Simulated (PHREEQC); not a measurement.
Solution (25 °C): 0.0004 mol Na2HAsO4 and 0.041 mol FeCl3 per kg of water. Closed to the air; pH follows from the charge balance.

All values are PHREEQC results (ion-association model, wateq4f.dat), not measurements.

Problem. Give the saturation index SI = log(IAP/K) of Scorodite (FeAsO4:2H2O), Halite (NaCl), before anything precipitates. Which could form?

Solution. Scorodite -1.21; Halite -5.93. All of them are undersaturated. (pH 2.01.)

The database's scorodite may be far more soluble than the real mineral, and it has no iron arsenate complexes; the constant wasn't checked at its source.

A positive SI says that a solid can form, not how fast.
